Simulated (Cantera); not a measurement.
A Cantera script and its output.

```python
import numpy as np
import cantera as ct

gas = ct.Solution("gri30.yaml")
gas.TPX = 1298, 470000, {'C2H6': 0.0031, 'O2': 0.0038, 'N2': 1}
reactor = ct.IdealGasConstPressureReactor(gas, energy="off", clone=False)
net = ct.ReactorNet([reactor])
net.rtol, net.atol = 1e-08, 1e-18
show = ['C2H6', 'O2', 'NO', 'HCN', 'HO2', 'C2H']
times = np.geomspace(8e-05, 20, 10)

steps = ct.SolutionArray(gas, extra=["t"])
rows = []
print(f"{'t/s':>10s}{'T/K':>9s}{'P/Pa':>11s}" + "".join(f"{s:>11s}" for s in show))
for t in times:
    while net.time < t:
        t_next = net.step()
        steps.append(gas.state, t=t_next)
    rows.append([np.interp(t, steps.t, y) for y in (steps.T, steps.P, *steps(*show).X.T)])
    print(f"{t:10.3e}{rows[-1][0]:9.1f}{rows[-1][1]:11.4g}" + "".join(f"{x:11.3e}" for x in rows[-1][2:]))
rate = np.gradient(steps.T, steps.t)
print("integrator steps:", len(steps.t))
if steps.T.max() > steps.T[0] + 200:
    print(f"time of steepest temperature rise: {steps.t[rate.argmax()]:.4e} s")
gas.TPX = 1298, 470000, {'C2H6': 0.0031, 'O2': 0.0038, 'N2': 1}
gas.equilibrate("TP")
print(f"equilibrium (TP): T = {gas.T:.1f} K  " + "  ".join(f"{s} {gas[s].X[0]:.3e}" for s in show))
```

It prints:

```
       t/s      T/K       P/Pa       C2H6         O2         NO        HCN        HO2        C2H
 8.000e-05   1298.0    4.7e+05  3.060e-03  3.772e-03  4.248e-14  6.660e-14  9.430e-07  6.314e-16
 3.183e-04   1298.0    4.7e+05  2.580e-03  3.700e-03  3.875e-11  6.103e-11  5.892e-06  6.837e-12
 1.267e-03   1298.0    4.7e+05  5.501e-04  2.908e-03  1.712e-09  3.451e-09  4.681e-06  6.148e-10
 5.040e-03   1298.0    4.7e+05  2.813e-05  1.031e-03  9.857e-09  3.458e-08  9.870e-07  4.669e-10
 2.005e-02   1298.0    4.7e+05  9.874e-06  3.727e-04  7.616e-09  4.612e-08  2.355e-07  1.097e-10
 7.979e-02   1298.0    4.7e+05  3.347e-06  1.257e-04  4.795e-09  4.910e-08  4.711e-08  3.171e-11
 3.175e-01   1298.0    4.7e+05  9.054e-07  3.452e-05  3.137e-09  4.985e-08  6.244e-09  1.027e-11
 1.263e+00   1298.0    4.7e+05  2.059e-07  6.457e-06  2.122e-09  5.000e-08  5.114e-10  3.722e-12
 5.026e+00   1298.0    4.7e+05  9.986e-08  2.624e-07  1.130e-09  5.003e-08  1.429e-11  2.386e-12
 2.000e+01   1298.0    4.7e+05  9.235e-08  3.416e-12  1.327e-10  4.998e-08  1.902e-16  2.304e-12
integrator steps: 1915
equilibrium (TP): T = 1298.0 K  C2H6 4.196e-18  O2 2.202e-17  NO 4.496e-12  HCN 5.511e-08  HO2 5.566e-21  C2H 4.612e-23
```

Model: GRI-Mech 3.0 (53 species, 325 reactions), integrated in Cantera.
